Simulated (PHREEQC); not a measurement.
PHREEQC input (ion-association model, phreeqc.dat):

```
SOLUTION 1
  temp 25
  units mol/kgw
  pH 7 charge
  S(6) 0.04
  Al 0.008
END
```

Output (species under 1e-12 mol/kgw left out):

```
Initial solution 1.

-----------------------------Solution composition------------------------------

	Elements           Molality       Moles

	Al                8.000e-03   8.000e-03
	S(6)              4.000e-02   4.000e-02

----------------------------Description of solution----------------------------

                                       pH  =   1.515      Charge balance
                                       pe  =   4.000
    Specific Conductance (µS/cm,  25°C)  = 13348
                        Density (g/cm³)  =   1.00021
                               Volume (L)  =   1.00391
                        Activity of water  =   0.999
                 Ionic strength (mol/kgw)  =   6.186e-02
                       Mass of water (kg)  =   1.000e+00
                 Total alkalinity (eq/kg)  =  -5.600e-02
                       Temperature (°C)  =  25.00
                  Electrical balance (eq)  =  -1.827e-14
 Percent error, 100*(Cat-|An|)/(Cat+|An|)  =  -0.00
                               Iterations  =  12
                                  Total H  = 1.110684e+02
                                  Total O  = 5.566622e+01

----------------------------Distribution of species----------------------------

                                               Log       Log       Log    mole V
   Species          Molality    Activity  Molality  Activity     Gamma  cm³/mol

   H+              3.615e-02   3.055e-02    -1.442    -1.515    -0.073      0.00
   H2O             5.551e+01   9.987e-01     1.744    -0.001     0.000     18.07
Al            8.000e-03
   AlSO4+          5.751e-03   4.645e-03    -2.240    -2.333    -0.093     (0)
   Al+3            1.238e-03   2.722e-04    -2.907    -3.565    -0.658    -41.29
   Al(SO4)2-       9.814e-04   7.926e-04    -3.008    -3.101    -0.093     (0)
   AlHSO4+2        2.940e-05   1.258e-05    -4.532    -4.900    -0.368     (0)
   AlOH+2          1.988e-07   8.838e-08    -6.702    -7.054    -0.352    -27.22
   Al(OH)2+        2.773e-11   2.264e-11   -10.557   -10.645    -0.088     (0)
S(6)          4.000e-02
   HSO4-           1.982e-02   1.603e-02    -1.703    -1.795    -0.092     40.48
   SO4-2           1.244e-02   5.396e-03    -1.905    -2.268    -0.363     15.33
   AlSO4+          5.751e-03   4.645e-03    -2.240    -2.333    -0.093     (0)
   Al(SO4)2-       9.814e-04   7.926e-04    -3.008    -3.101    -0.093     (0)
   AlHSO4+2        2.940e-05   1.258e-05    -4.532    -4.900    -0.368     (0)

------------------------------Saturation indices-------------------------------

  Phase               SI** log IAP   log K(298 K,   1 atm)

  Al(OH)3(a)       -9.82      0.98   10.80  Al(OH)3
  Gibbsite         -7.13      0.98    8.11  Al(OH)3
  H2(g)           -11.08    -14.18   -3.10  H2
  H2O(g)           -1.50     -0.00    1.50  H2O
  O2(g)           -61.13    -64.02   -2.89  O2

**For a gas, SI = log10(fugacity). Fugacity = pressure * phi / 1 atm.
  For ideal gases, phi = 1.
```

This is a speciation only: nothing precipitates in the calculation. Rows of some solids may be left out of the saturation table. The pe isn't typed and stays at its default of 4, so the indices of metals, sulfur and redox gases mean little. The printed conductance leaves out ions that have no diffusion coefficient in the database.
